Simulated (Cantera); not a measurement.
A Cantera script and what it prints.

```python
import numpy as np
import cantera as ct

gas_names = [...]  # 91 gases of nasa_gas.yaml made of C, Cl, H
cond_names = """
    C(gr) C6H6(L) C7H8(L) C8H18(L),n-octa
""".split()


# ... load() reads the species with a 1 bar reference pressure and builds the phases ...
atoms = {
    'CCl4': {'C': 1, 'CL': 4},
    'H2': {'H': 2},
}
top_T = {'C(gr)': 4500}  # K; cautious upper limits of use, not melting points


# ... equilibrate(T, P, feed) seeds the gas with the atoms and calls Mixture.equilibrate('TP', solver="vcs", rtol=1e-11, max_steps=5000) ...
results = []
feed = {'CCl4': 1, 'H2': 0.036}  # mol
T = 2123  # K
for P in [1, 10, 100, 1000, 10000, 100000]:
    mix = equilibrate(T, P, feed)
    results.append((T, P, feed, dict(zip(mix.species_names, mix.species_moles))))

top = {s: max(r[3][s] / sum(r[3][g] for g in gas_names) for r in results) for s in gas_names}
cols = sorted((s for s in top if top[s] > 1e-05), key=lambda s: -top[s])[:6]
seen = [c for c in cond_names if any(r[3].get(c, 0) > 1e-12 for r in results)]
print("log10 of partial pressures in bar; condensed amounts in mol")
print(f"{'P/Pa':>10s}" + "".join(f"{s[:9]:>10s}" for s in cols + seen))
for T, P, feed, n in results:
    ng = sum(n[g] for g in gas_names)
    print(f"{P:10.4g}" + "".join(f"{np.log10(max(n[s] / ng * P / 1e5, 1e-99)):10.3f}" for s in cols)
          + "".join(f"{n.get(c, 0):10.4g}" for c in seen))
```

Output:

```
log10 of partial pressures in bar; condensed amounts in mol
      P/Pa        CL       CL2       HCL         H     C2CL2        H2     C(gr)
         1    -5.008   -10.137    -7.044    -7.061   -13.000    -9.232    0.9992
        10    -4.008    -8.137    -5.786    -6.803   -11.000    -8.716    0.9999
       100    -3.008    -6.138    -4.749    -6.765    -9.001    -8.640         1
      1000    -2.011    -4.143    -3.742    -6.756    -7.007    -8.621    0.9999
     1e+04    -1.038    -2.196    -2.718    -6.705    -5.060    -8.520    0.9993
     1e+05    -0.185    -0.491    -1.623    -6.463    -3.355    -8.035    0.9971
```

Cantera equilibrium calculation (NASA polynomials, part measured and part estimated; ideal gas, pure solids and liquids).
